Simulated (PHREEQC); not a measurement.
Part of a PHREEQC output (ion-association model, wateq4f.dat) (species under 1e-09 mol/kgw left out):

```
Initial solution 1.

-----------------------------Solution composition------------------------------

	Elements           Molality       Moles

	C(4)              1.502e-05   1.502e-05  Equilibrium with CO2(g)
	Cl                5.000e-03   5.000e-03
	Cu(2)             7.500e-03   7.500e-03
	S(6)              5.000e-03   5.000e-03

----------------------------Description of solution----------------------------

                                       pH  =   4.894      Charge balance
                                       pe  =   4.000
                        Activity of water  =   1.000
                 Ionic strength (mol/kgw)  =   2.160e-02
                       Mass of water (kg)  =   1.000e+00
                 Total alkalinity (eq/kg)  =   3.597e-12
                       Total CO2 (mol/kg)  =   1.502e-05
                       Temperature (°C)  =  25.00
                  Electrical balance (eq)  =   5.868e-12
 Percent error, 100*(Cat-|An|)/(Cat+|An|)  =   0.00
                               Iterations  =   9
                                  Total H  = 1.110125e+02
                                  Total O  = 5.552626e+01

----------------------------Distribution of species----------------------------

                                               Log       Log       Log    mole V
   Species          Molality    Activity  Molality  Activity     Gamma  cm³/mol

   H+              1.440e-05   1.277e-05    -4.842    -4.894    -0.052      0.00
   H2O             5.551e+01   9.997e-01     1.744    -0.000     0.000     18.07
C(4)          1.502e-05
   CO2             1.349e-05   1.355e-05    -4.870    -4.868     0.002     (0)
   CuHCO3+         9.568e-07   8.294e-07    -6.019    -6.081    -0.062     (0)
   HCO3-           5.412e-07   4.719e-07    -6.267    -6.326    -0.059     (0)
   CuCO3           3.248e-08   3.264e-08    -7.488    -7.486     0.002     (0)
Cl            5.000e-03
   Cl-             4.953e-03   4.276e-03    -2.305    -2.369    -0.064     (0)
   CuCl+           4.665e-05   4.036e-05    -4.331    -4.394    -0.063     (0)
   CuCl2           9.224e-08   9.270e-08    -7.035    -7.033     0.002     (0)
Cu(2)         7.500e-03
   Cu+2            5.990e-03   3.507e-03    -2.223    -2.455    -0.232     (0)
   CuSO4           1.447e-03   1.455e-03    -2.839    -2.837     0.002     (0)
   CuCl+           4.665e-05   4.036e-05    -4.331    -4.394    -0.063     (0)
   Cu2(OH)2+2      5.840e-06   3.298e-06    -5.234    -5.482    -0.248     (0)
   CuOH+           3.173e-06   2.745e-06    -5.499    -5.561    -0.063     (0)
   CuHCO3+         9.568e-07   8.294e-07    -6.019    -6.081    -0.062     (0)
   Cu(OH)2         4.468e-07   4.490e-07    -6.350    -6.348     0.002     (0)
   CuCl2           9.224e-08   9.270e-08    -7.035    -7.033     0.002     (0)
   CuCO3           3.248e-08   3.264e-08    -7.488    -7.486     0.002     (0)
S(6)          5.000e-03
   SO4-2           3.550e-03   2.031e-03    -2.450    -2.692    -0.242     (0)
   CuSO4           1.447e-03   1.455e-03    -2.839    -2.837     0.002     (0)
   HSO4-           2.907e-06   2.522e-06    -5.537    -5.598    -0.062     (0)

------------------------------Saturation indices-------------------------------

  Phase               SI** log IAP   log K(298 K,   1 atm)

  Antlerite         1.23      9.52    8.29  Cu3(OH)4SO4
  Atacamite         0.06      7.40    7.34  Cu2(OH)3Cl
  Azurite          -4.19     -0.44    3.75  Cu3(OH)2(CO3)2
  Brochantite       1.51     16.85   15.34  Cu4(OH)6SO4
  Chalcanthite     -2.51     -5.15   -2.64  CuSO4:5H2O
  CO2(g)           -3.40     -4.87   -1.47  CO2
  Cu(OH)2          -1.31      7.33    8.64  Cu(OH)2
  CuCO3            -4.59    -14.22   -9.63  CuCO3
  CuOCuSO4         -9.34      2.19   11.53  CuO:CuSO4
  CuSO4            -8.16     -5.15    3.01  CuSO4
  H2(g)           -17.79    -20.94   -3.15  H2
  H2O(g)           -1.51     -0.00    1.51  H2O
  Langite           0.06     16.85   16.79  Cu4(OH)6SO4:H2O
  Malachite        -1.71      3.44    5.15  Cu2(OH)2CO3
  Melanothallite  -10.92     -7.19    3.73  CuCl2
  O2(g)           -47.61    -50.51   -2.89  O2
  Tenorite         -0.29      7.33    7.62  CuO

**For a gas, SI = log10(fugacity). Fugacity = pressure * phi / 1 atm.
  For ideal gases, phi = 1.
```

### Question
What share of the S does its main species hold, and what mean charge does dissolved S carry?

### Answer
SO4-2 holds 71 % of the S; over all its species the charge per S is -1.42.

Precipitation was switched off in this run. The solution is supersaturated, for example in Antlerite, Brochantite, so a real one may precipitate; this is no full list. Rows of some solids may be left out of the saturation table. The pe isn't typed and stays at its default of 4, so the indices of metals, sulfur and redox gases mean little.
